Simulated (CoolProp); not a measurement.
A single-stage vapour-compression cycle with the fluid: evaporating at 215.15 K (dew point), condensing at 276.15 K (bubble point), superheat 10 K, subcooling 8 K, compressor efficiency 0.85, no pressure losses. The same conditions are run with several fluids, on thermodynamics alone (safety and materials aside).

Model: reference Helmholtz-energy equation of state of each fluid (CHF3 (R23): Penoncello 2003; R507A: Lemmon 2003; R410A: Lemmon 2003; propane: Lemmon 2009; R407C: Lemmon 2003; carbonyl sulfide: Lemmon 2006), in CoolProp. Blends and air are pseudo-pure fits.

```tsv
fluid	cooling COP	pressure ratio	discharge temperature (K)	refrigerating effect (kJ/kg)	volumetric capacity (kJ/m³)
CHF3 (R23)	2.12	7.93	342.6	150	2070
R507A	2.38	12.0	310.0	143	444
R410A	2.37	12.3	346.5	211	602
propane	2.47	11.0	319.0	333	379
R407C	2.11	19.9	345.8	191	280
carbonyl sulfide	2.39	10.2	385.4	256	581
```
